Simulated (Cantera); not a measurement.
Standard-state values (1 bar) from the NASA 1993 polynomials, evaluated with Cantera. Values are per mole of reaction as written; species without (g) are pure solids or liquids, kept so even where they would boil at 1 bar. TiN: taken at fixed stoichiometry.

Between 1650 and 2650 K, where is each reaction favourable under standard conditions?
- 3 H2(g) + 2 N(g) + 2 TiCl3(g) ⇌ 6 HCl(g) + 2 TiN


- 3 H2(g) + 2 N(g) + 2 TiCl3(g) ⇌ 6 HCl(g) + 2 TiN: ΔG° is -820 kJ at 1650 K and -650 kJ at 2650 K; it stays negative (K > 1). ΔH° is -1085 kJ and ΔS° -164 J/K at 2650 K.
